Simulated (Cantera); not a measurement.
Reactions in the system H-N-O-V

Standard-state values (1 bar) from the NASA 1993 polynomials, evaluated with Cantera. Values are per mole of reaction as written; species without (g) are pure solids or liquids, kept so even where they would boil at 1 bar. VN, VO: taken at fixed stoichiometry.

2 NH3(g) + 5 V2O4 ⇌ 2 VN + 4 V2O5 + 3 H2(g)

| T (K) | ΔH° (kJ) | ΔS° (J/K) | ΔG° (kJ) | log10 K | condensed phases |
|---|---|---|---|---|---|
| 300 | 591.2 | 86.0 | 565.4 | -98.44 | V2O4(s), VN(s), V2O5(s) |
| 775 | 558.3 | -21.5 | 575.0 | -38.75 | V2O4(s), VN(s), V2O5(s) |
| 875 | 560.3 | -19.1 | 577.0 | -34.44 | V2O4(s), VN(s), V2O5(s) |
| 975 | 821.4 | 257.8 | 570.0 | -30.54 | V2O4(s), VN(s), V2O5(l) |
| 1075 | 825.5 | 261.9 | 544.0 | -26.43 | V2O4(s), VN(s), V2O5(l) |
| 1175 | 828.5 | 264.5 | 517.7 | -23.01 | V2O4(s), VN(s), V2O5(l) |
| 1275 | 830.3 | 266.0 | 491.1 | -20.12 | V2O4(s), VN(s), V2O5(l) |

4 VO + 2 NH3(g) ⇌ 4 V + 2 NO2(g) + 3 H2(g)

```tsv
T (K)	ΔH° (kJ)	ΔS° (J/K)	ΔG° (kJ)	log10 K
300	1887.4	446.3	1753.5	-305.30
775	1882.6	439.1	1542.2	-103.94
875	1879.8	435.8	1498.5	-89.45
975	1876.6	432.3	1455.1	-77.95
1075	1872.7	428.5	1412.0	-68.61
1175	1868.3	424.6	1369.4	-60.88
1275	1863.6	420.8	1327.1	-54.37
```
